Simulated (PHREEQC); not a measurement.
Part of a PHREEQC output (ion-association model, wateq4f.dat) (species under 1e-09 mol/kgw left out):

```
Initial solution 1.

-----------------------------Solution composition------------------------------

	Elements           Molality       Moles

	B                 3.600e-02   3.600e-02
	Cu(2)             1.800e-02   1.800e-02
	F                 1.440e-01   1.440e-01

----------------------------Description of solution----------------------------

                                       pH  =   2.772      Charge balance
                                       pe  =   4.000
                        Activity of water  =   0.999
                 Ionic strength (mol/kgw)  =   5.531e-02
                       Mass of water (kg)  =   1.000e+00
                 Total alkalinity (eq/kg)  =  -1.080e-01
                       Temperature (°C)  =   5.00
                  Electrical balance (eq)  =  -5.773e-12
 Percent error, 100*(Cat-|An|)/(Cat+|An|)  =  -0.00
                               Iterations  =   9
                                  Total H  = 1.110244e+02
                                  Total O  = 5.551219e+01

----------------------------Distribution of species----------------------------

                                               Log       Log       Log    mole V
   Species          Molality    Activity  Molality  Activity     Gamma  cm³/mol

   H+              1.979e-03   1.689e-03    -2.703    -2.772    -0.069      0.00
   H2O             5.551e+01   9.989e-01     1.744    -0.000     0.000     18.02
B             3.600e-02
   BF4-            3.247e-02   2.593e-02    -1.489    -1.586    -0.098     (0)
   BF3OH-          2.131e-03   1.702e-03    -2.671    -2.769    -0.098     (0)
   H3BO3           1.040e-03   1.053e-03    -2.983    -2.978     0.006     (0)
   BF2(OH)2-       3.612e-04   2.885e-04    -3.442    -3.540    -0.098     (0)
   BF(OH)3-        9.015e-07   7.201e-07    -6.045    -6.143    -0.098     (0)
Cu(2)         1.800e-02
   Cu+2            1.767e-02   8.483e-03    -1.753    -2.071    -0.319     (0)
   CuF+            3.322e-04   2.726e-04    -3.479    -3.564    -0.086     (0)
   CuOH+           6.157e-08   5.016e-08    -7.211    -7.300    -0.089     (0)
F             1.440e-01
   BF4-            3.247e-02   2.593e-02    -1.489    -1.586    -0.098     (0)
   HF              3.812e-03   3.861e-03    -2.419    -2.413     0.006     (0)
   F-              2.655e-03   2.150e-03    -2.576    -2.668    -0.092     (0)
   BF3OH-          2.131e-03   1.702e-03    -2.671    -2.769    -0.098     (0)
   BF2(OH)2-       3.612e-04   2.885e-04    -3.442    -3.540    -0.098     (0)
   CuF+            3.322e-04   2.726e-04    -3.479    -3.564    -0.086     (0)
   H2F2            7.633e-05   7.730e-05    -4.117    -4.112     0.006     (0)
   HF2-            3.194e-05   2.586e-05    -4.496    -4.587    -0.092     (0)
   BF(OH)3-        9.015e-07   7.201e-07    -6.045    -6.143    -0.098     (0)

------------------------------Saturation indices-------------------------------

  Phase               SI** log IAP   log K(278 K,   1 atm)

  Cu(OH)2          -5.97      3.47    9.44  Cu(OH)2
  CuF2             -7.49     -7.41    0.08  CuF2
  CuF2:2H2O        -3.05     -7.41   -4.36  CuF2:2H2O
  H2(g)           -13.54    -16.60   -3.06  H2
  H2O(g)           -2.07     -0.00    2.06  H2O
  O2(g)           -63.38    -66.10   -2.71  O2
  Tenorite         -4.95      3.47    8.42  CuO

**For a gas, SI = log10(fugacity). Fugacity = pressure * phi / 1 atm.
  For ideal gases, phi = 1.
```

Task: What share of the F does its main species hold, and what mean charge does dissolved F carry?

Result: BF4- holds 90 % of the F; over all its species the charge per F is -0.26.

No solid was allowed to form. Away from 25 °C the constants follow the database's enthalpies or fits; those with neither stay at their 25 °C values. Real BF4- forms and hydrolyses slowly; the run takes it at equilibrium. Rows of some solids may be left out of the saturation table. The pe isn't typed and stays at its default of 4, so the indices of metals, sulfur and redox gases mean little. Solids whose constants lack an enthalpy keep their 25 °C log K in the table.
